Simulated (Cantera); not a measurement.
Reactions in the system Cl-O-Ti

Cantera with NASA thermochemical tables; ideal gases at 1 bar, condensed phases pure. Values are per mole of reaction as written; species without (g) are pure solids or liquids, kept so even where they would boil at 1 bar. TiO: taken at fixed stoichiometry.

2 TiO + Ti4O7 → 3 Ti2O3

| T (K) | ΔH° (kJ) | ΔS° (J/K) | ΔG° (kJ) | log10 K |
|---|---|---|---|---|
| 300 | -72.5 | -35.7 | -61.8 | 10.76 |
| 773 | -54.5 | -1.7 | -53.2 | 3.59 |
| 798 | -53.7 | -0.7 | -53.1 | 3.48 |
| 823 | -52.9 | 0.3 | -53.1 | 3.37 |
| 848 | -52.1 | 1.3 | -53.2 | 3.27 |
| 873 | -51.3 | 2.2 | -53.2 | 3.18 |
| 898 | -50.6 | 3.0 | -53.3 | 3.10 |
| 923 | -49.9 | 3.8 | -53.4 | 3.02 |
| 948 | -49.2 | 4.5 | -53.5 | 2.95 |
| 973 | -48.5 | 5.2 | -53.6 | 2.88 |
| 998 | -47.8 | 5.9 | -53.7 | 2.81 |

4 TiO(g) + 3 Cl2(g) → 2 TiO2 + 2 TiCl3

```
T (K)  ΔH° (kJ)  ΔS° (J/K)  ΔG° (kJ)  log10 K
-----  --------  ---------  --------  -------
300     -3550.5    -1222.5   -3183.7   554.32
773     -3509.6    -1142.2   -2626.6   177.49
798     -3507.2    -1139.2   -2598.1   170.06
823     -3504.8    -1136.3   -2569.7   163.09
848     -3502.5    -1133.4   -2541.3   156.53
873     -3500.1    -1130.6   -2513.0   150.36
898     -3497.6    -1127.9   -2484.8   144.53
923     -3495.2    -1125.2   -2456.6   139.02
948     -3492.7    -1122.6   -2428.5   133.81
973     -3490.3    -1120.0   -2400.5   128.87
998     -3487.8    -1117.5   -2372.5   124.17
```
